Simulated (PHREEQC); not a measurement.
KOH is added in steps, without added water, to 1 kg of water holding 0.15 mol/kgw H2SO4 and 0.00013 mol/kgw FeCl3, at 25 °C. Oxygen is held at 0.21 atm. CO2 is held at log p = -3.4 (atm). Only these solids could form: Goethite, Sylvite, Jarosite-K.

Base run: PHREEQC, ion-association model, phreeqc.dat. Each further column changes one thing. The table gives pH.

| KOH added (mol) | base | Davies equation for every ion | all activity coefficients set to 1 | metal-ligand complexes left out | database wateq4f.dat |
|---|---|---|---|---|---|
| 0 | 0.86 | 0.89 | … | 0.86 | 0.86 |
| 0.038 | 0.95 | 0.97 | … | 0.95 | 0.95 |
| 0.076 | 1.05 | 1.08 | 1.02 | 1.06 | 1.05 |
| 0.095 | 1.11 | 1.14 | … | 1.12 | 1.11 |
| 0.133 | 1.24 | 1.27 | … | 1.27 | 1.25 |
| 0.171 | 1.40 | 1.43 | 1.46 | 1.44 | 1.41 |
| 0.209 | 1.60 | 1.63 | 1.70 | 1.65 | 1.61 |
| 0.247 | 1.88 | 1.92 | 2.01 | 1.95 | 1.89 |
| 0.285 | 2.46 | 2.51 | 2.63 | 2.54 | 2.48 |
| 0.304 | 8.59 | 8.60 | 8.75 | 8.58 | 8.59 |
| 0.342 | 9.44 | 9.47 | 9.68 | 9.43 | 9.44 |
| 0.38 | 9.63 | 9.66 | 9.89 | 9.62 | 9.63 |

### Question
Fill in the missing entries.

### Answer

- 0, all activity coefficients set to 1: 0.80
- 0.038, all activity coefficients set to 1: 0.90
- 0.095, all activity coefficients set to 1: 1.09
- 0.133, all activity coefficients set to 1: 1.26

 phreeqc.dat and wateq4f.dat share most of their constants, so their agreement is no independent check. Solids allowed in the column 'database wateq4f.dat': Goethite, Jarosite-K.
